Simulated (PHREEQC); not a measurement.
## City or well water: speciation

A made-up water analysis in mg/kgw, 25 °C, pH 6.2, pe 12.2:

```json
[
 {"constituent": "Na", "mg/kgw": "31.5"},
 {"constituent": "K", "mg/kgw": "31.7"},
 {"constituent": "Ca", "mg/kgw": "141"},
 {"constituent": "Mg", "mg/kgw": "3.55"},
 {"constituent": "Cl", "mg/kgw": "175"},
 {"constituent": "S(6) as SO4", "mg/kgw": "79"},
 {"constituent": "Alkalinity as HCO3", "mg/kgw": "190"},
 {"constituent": "Pb", "mg/kgw": "6.81"},
 {"constituent": "Sr", "mg/kgw": "3.79"},
 {"constituent": "Ba", "mg/kgw": "0.229"}
]
```

Valence states are taken as typed.

Model: ion-association model, phreeqc.dat, run in PHREEQC.

```json
{
 "ionic_strength": "0.0133 mol/kgw",
 "specific_conductance": "1030 µS/cm",
 "charge_balance_error": "-0.2 %"
}
```

```
species  molality  activity   log γ
-------  --------  --------  ------
Cl-       0.00494   0.00438  -0.052
CO2       0.00378   0.00379   0.001
Ca+2      0.00328   0.00209  -0.196
HCO3-     0.00299   0.00267  -0.049
Na+       0.00137   0.00122  -0.050
K+       0.000808  0.000718  -0.052
```

No solid was allowed to form. Saturation is exceeded, for instance for Cerussite, Barite; the values hold only as long as no solid forms. Complexes and solids missing from the database can't appear.
